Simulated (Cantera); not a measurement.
Feed: 1 mol Si, 1.7 mol NH₃, 20 mol CO, held at 1450 K and 2.80 mbar.

Cantera equilibrium calculation (NASA polynomials, part measured and part estimated; ideal gas, pure solids and liquids). Candidate condensed phases: C, C₆H₆, C₇H₈, C₈H₁₈, H₂O, Si, SiC, SiO₂, Si₂N₂O, Si₃N₄; 151 gas species. Mutual solubility and eutectic melting of coexisting phases are not modelled. The numbers say what is thermodynamically allowed, not how fast it happens.

Problem. What is the equilibrium state?

Solution. 
```json
{
  "x(CO)": "0.861",
  "x(H₂)": "0.112",
  "x(N₂)": "0.0244",
  "x(SiO)": "0.00265",
  "x(H)": "5.97e-5",
  "x(HCN)": "2.74e-5",
  "x(CO₂)": "3.04e-6",
  "n(SiC(s))": "0.353 mol",
  "n(Si₂N₂O(s))": "0.293 mol",
  "gas_amount": "22.81 mol",
  "log10 activity of C(graphite) (absent)": "-0.14",
  "log10 activity of Si(s) (absent)": "-2.08"
}
```
